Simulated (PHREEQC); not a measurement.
Dissolve 0.08 mol/kgw NiSO4, 0.0018 mol/kgw FeSO4 and 0.00043 mol/kgw MgSO4 at 73 °C. Closed to the air; pH follows from the charge balance.

Model: ion-association model, wateq4f.dat, run in PHREEQC.

Problem. Give the saturation index SI = log(IAP/K) of Melanterite (FeSO4:7H2O), Epsomite (MgSO4:7H2O), Morenosite (NiSO4:7H2O), before anything precipitates. Which could form?

Solution. Melanterite -3.77; Epsomite -4.48; Morenosite -1.79. All of them are undersaturated. (pH 5.59.)

At this temperature some constants are extrapolated from 25 °C, and those without enthalpy data are left unchanged.

A positive SI says that a solid can form, not how fast.
